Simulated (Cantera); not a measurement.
A perfectly stirred reactor is fed with C₂H₄ : O₂ : N₂ = 0.0055 : 0.0027 : 1 (molar parts), at 1.00 bar; it is held at 1525 K, and followed from long to short residence time.

Computed with Cantera and GRI-Mech 3.0 (53 species, 325 reactions). GRI-Mech 3.0 was tuned for natural gas; its chemistry of ethylene as a main component is partial and can be far from experiment. GRI-Mech 3.0 stops at C3 and has no aromatics, soot or wall deposition, so with more carbon than oxygen in the feed, carbon stays in small species such as C2H2 where larger ones or solid carbon would form.

One state of this run: x C₂H₄ = 0.000241; x O₂ = 0.000274; x HCN = 1.46e-5; x H₂ = 0.00426; x H = 3.21e-5. x: mole fraction; the columns are a selection and need not sum to one.

### Question
Which value of τ (s) does it belong to?
(A) 0.034
(B) 0.13
(C) 0.0025
(D) 0.066

### Answer
A, 0.034
